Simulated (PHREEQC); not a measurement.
PHREEQC input (ion-association model, wateq4f.dat):

```
SOLUTION 1
  temp 31
  units mmol/kgw
  pH 7 charge
  N(5) 2
  Cu(2) 1
  Cl 4.73
  Fe(3) 1.3
  K 0.83
END
```

Output (species under 1e-08 mol/kgw left out):

```
Initial solution 1.

-----------------------------Solution composition------------------------------

	Elements           Molality       Moles

	Cl                4.730e-03   4.730e-03
	Cu(2)             1.000e-03   1.000e-03
	Fe(3)             1.300e-03   1.300e-03
	K                 8.300e-04   8.300e-04
	N(5)              2.000e-03   2.000e-03

----------------------------Description of solution----------------------------

                                       pH  =   2.915      Charge balance
                                       pe  =   4.000
                        Activity of water  =   1.000
                 Ionic strength (mol/kgw)  =   9.259e-03
                       Mass of water (kg)  =   1.000e+00
                 Total alkalinity (eq/kg)  =  -2.600e-03
                       Temperature (°C)  =  31.00
                  Electrical balance (eq)  =   7.140e-13
 Percent error, 100*(Cat-|An|)/(Cat+|An|)  =   0.00
                               Iterations  =   9
                                  Total H  = 1.110151e+02
                                  Total O  = 5.551355e+01

----------------------------Distribution of species----------------------------

                                               Log       Log       Log    mole V
   Species          Molality    Activity  Molality  Activity     Gamma  cm³/mol

   H+              1.329e-03   1.216e-03    -2.877    -2.915    -0.039      0.00
   H2O             5.551e+01   9.998e-01     1.744    -0.000     0.000     18.10
Cl            4.730e-03
   Cl-             4.701e-03   4.243e-03    -2.328    -2.372    -0.045     (0)
   FeCl+2          1.713e-05   1.155e-05    -4.766    -4.937    -0.171     (0)
   CuCl+           1.135e-05   1.026e-05    -4.945    -4.989    -0.044     (0)
   FeCl2+          2.010e-07   1.817e-07    -6.697    -6.741    -0.044     (0)
   CuCl2           2.486e-08   2.491e-08    -7.605    -7.604     0.001     (0)
Cu(2)         1.000e-03
   Cu+2            9.886e-04   6.735e-04    -3.005    -3.172    -0.167     (0)
   CuCl+           1.135e-05   1.026e-05    -4.945    -4.989    -0.044     (0)
   CuCl2           2.486e-08   2.491e-08    -7.605    -7.604     0.001     (0)
Fe(3)         1.300e-03
   FeOH+2          8.329e-04   5.615e-04    -3.079    -3.251    -0.171     (0)
   Fe(OH)2+        2.107e-04   1.911e-04    -3.676    -3.719    -0.042     (0)
   Fe+3            1.664e-04   7.481e-05    -3.779    -4.126    -0.347     (0)
   Fe2(OH)2+4      3.343e-05   6.655e-06    -4.476    -5.177    -0.701     (0)
   FeCl+2          1.713e-05   1.155e-05    -4.766    -4.937    -0.171     (0)
   Fe3(OH)4+5      1.923e-06   1.544e-07    -5.716    -6.811    -1.095     (0)
   FeCl2+          2.010e-07   1.817e-07    -6.697    -6.741    -0.044     (0)
   Fe(OH)3         2.610e-08   2.616e-08    -7.583    -7.582     0.001     (0)
K             8.300e-04
   K+              8.300e-04   7.492e-04    -3.081    -3.125    -0.045     (0)
N(5)          2.000e-03
   NO3-            2.000e-03   1.802e-03    -2.699    -2.744    -0.045     (0)

------------------------------Saturation indices-------------------------------

  Phase               SI** log IAP   log K(304 K,   1 atm)

  Atacamite        -7.04      0.03    7.07  Cu2(OH)3Cl
  Cu(OH)2          -5.76      2.66    8.42  Cu(OH)2
  Cu2(OH)3NO3      -9.33     -0.34    8.99  Cu2(OH)3NO3
  Fe(OH)2.7Cl.3     6.07      3.03   -3.04  Fe(OH)2.7Cl0.3
  Fe(OH)3(a)       -0.27      4.62    4.89  Fe(OH)3
  Goethite          5.83      4.62   -1.21  FeOOH
  H2(g)           -13.83    -17.01   -3.18  H2
  H2O(g)           -1.36     -0.00    1.36  H2O
  Hematite         13.69      9.24   -4.45  Fe2O3
  Maghemite         2.85      9.24    6.39  Fe2O3
  Melanothallite  -11.47     -7.92    3.55  CuCl2
  O2(g)           -53.54    -56.47   -2.93  O2
  Tenorite         -4.74      2.66    7.40  CuO

**For a gas, SI = log10(fugacity). Fugacity = pressure * phi / 1 atm.
  For ideal gases, phi = 1.
```

Precipitation was switched off in this run. Saturation is exceeded, for instance for Hematite (slow to form), Goethite (slow to form); the values hold only as long as no solid forms. Complexes and solids missing from the database can't appear. Rows of some solids may be left out of the saturation table. The pe isn't typed and stays at its default of 4, so the indices of metals, sulfur and redox gases mean little.
